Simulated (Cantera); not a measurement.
Cantera with NASA thermochemical tables; ideal gases at 1 bar, condensed phases pure. Values are per mole of reaction as written; species without (g) are pure solids or liquids, kept so even where they would boil at 1 bar. VN, VO: taken at fixed stoichiometry.

V₂O₅ + 2 N(g) = N₂O(g) + V₂O₄, with ΔH° = -740.4 kJ and ΔS° = -113.8 J/K at 300 K.

### Question
How far is the shortcut ΔG° ≈ ΔH°(300 K) − T·ΔS°(300 K) from the full temperature-dependent value at 550, 575, 600, 625, 650, 675, 700, 725, 750, 775, 800 K?

### Answer
```csv
T (K),shortcut (kJ),full (kJ),difference (kJ),difference in log10 K
550,-677.8,-682.1,4.3,-0.40
575,-675.0,-679.6,4.7,-0.43
600,-672.1,-677.2,5.1,-0.44
625,-669.3,-674.8,5.5,-0.46
650,-666.4,-672.3,5.9,-0.47
675,-663.6,-669.8,6.2,-0.48
700,-660.7,-667.3,6.6,-0.49
725,-657.9,-664.9,7.0,-0.50
750,-655.1,-662.4,7.3,-0.51
775,-652.2,-659.8,7.6,-0.51
800,-649.4,-657.3,8.0,-0.52
```
The shortcut ignores the heat-capacity change of the reaction.
